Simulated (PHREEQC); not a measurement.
PHREEQC input (ion-association model, phreeqc.dat):

```
SOLUTION 1
  temp 85
  units mol/kgw
  pH 7 charge
  N(5) 1.3
  S(6) 0.1622
  Cu(2) 0.0022
  Mn(2) 0.16
END
```

Output (species under 1e-12 mol/kgw left out):

```
Initial solution 1.

-----------------------------Solution composition------------------------------

	Elements           Molality       Moles

	Cu(2)             2.200e-03   2.200e-03
	Mn(2)             1.600e-01   1.600e-01
	N(5)              1.300e+00   1.300e+00
	S(6)              1.622e-01   1.622e-01

----------------------------Description of solution----------------------------

                                       pH  =   0.092      Charge balance
                                       pe  =   4.000
    Specific Conductance (µS/cm,  85°C)  = 719451
                        Density (g/cm³)  =   1.02493
                               Volume (L)  =   1.07951
                        Activity of water  =   0.954
                 Ionic strength (mol/kgw)  =   1.569e+00
                       Mass of water (kg)  =   1.000e+00
                 Total alkalinity (eq/kg)  =  -1.300e+00
                       Temperature (°C)  =  85.00
                  Electrical balance (eq)  =   2.415e-11
 Percent error, 100*(Cat-|An|)/(Cat+|An|)  =   0.00
                               Iterations  =  10
                                  Total H  = 1.123124e+02
                                  Total O  = 6.005502e+01

----------------------------Distribution of species----------------------------

                                               Log       Log       Log    mole V
   Species          Molality    Activity  Molality  Activity     Gamma  cm³/mol

   H+              1.144e+00   8.097e-01     0.058    -0.092    -0.150      0.00
   H2O             5.551e+01   9.536e-01     1.744    -0.021     0.000     18.60
Cu(2)         2.200e-03
   Cu+2            2.175e-03   3.323e-04    -2.663    -3.479    -0.816    -25.58
   CuSO4           2.494e-05   3.579e-05    -4.603    -4.446     0.157     17.11
   CuOH+           7.257e-12   3.913e-12   -11.139   -11.407    -0.268     (0)
H(0)          3.934e-12
   H2              1.967e-12   2.823e-12   -11.706   -11.549     0.157     28.57
Mn(2)         1.600e-01
   Mn+2            1.382e-01   2.111e-02    -0.859    -1.675    -0.816    -16.18
   Mn(NO3)2        1.924e-02   2.761e-02    -1.716    -1.559     0.157     31.50
   MnSO4           2.535e-03   3.639e-03    -2.596    -2.439     0.157      8.27
   MnOH+           6.392e-11   3.749e-11   -10.194   -10.426    -0.232     (0)
N(5)          1.300e+00
   NO3-            1.262e+00   6.062e-01     0.101    -0.217    -0.318     33.28
   Mn(NO3)2        1.924e-02   2.761e-02    -1.716    -1.559     0.157     31.50
S(6)          1.622e-01
   HSO4-           1.560e-01   1.392e-01    -0.807    -0.856    -0.049     42.96
   SO4-2           3.649e-03   3.737e-04    -2.438    -3.427    -0.990     22.83
   MnSO4           2.535e-03   3.639e-03    -2.596    -2.439     0.157      8.27
   CuSO4           2.494e-05   3.579e-05    -4.603    -4.446     0.157     17.11

------------------------------Saturation indices-------------------------------

  Phase               SI** log IAP   log K(358 K,   1 atm)

  H2(g)            -8.43    -11.55   -3.12  H2
  H2O(g)           -0.27     -0.02    0.25  H2O
  Hausmannite     -45.05      3.62   48.67  Mn3O4
  Manganite       -22.78      2.56   25.34  MnOOH
  O2(g)           -50.09    -53.20   -3.11  O2
  Pyrochroite     -16.73     -1.53   15.20  Mn(OH)2
  Pyrolusite      -26.76      6.63   33.38  MnO2:H2O

**For a gas, SI = log10(fugacity). Fugacity = pressure * phi / 1 atm.
  For ideal gases, phi = 1.
```

No solid was allowed to form. Ionic strength above about 0.7 mol/kgw puts this run outside the model's range. At this temperature some constants are extrapolated from 25 °C, and those without enthalpy data are left unchanged. Rows of some solids may be left out of the saturation table. The pe isn't typed and stays at its default of 4, so the indices of metals, sulfur and redox gases mean little. Solids whose constants lack an enthalpy keep their 25 °C log K in the table.
